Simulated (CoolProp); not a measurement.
Values from CoolProp's reference Helmholtz-energy equation of state, Akasaka 2012.

### Question
Give the vapour pressure (kPa), liquid density (kg/m³), vapour density (kg/m³), enthalpy of vaporisation (kJ/kg) of saturated CF3OCH3 (HFE-143m) at 350.5 K.

### Answer
```json
[
 {"T (K)": "350.5", "p (kPa)": "2100", "liquid density (kg/m³)": "868", "vapour density (kg/m³)": "116", "enthalpy of vaporisation (kJ/kg)": "116"}
]
```
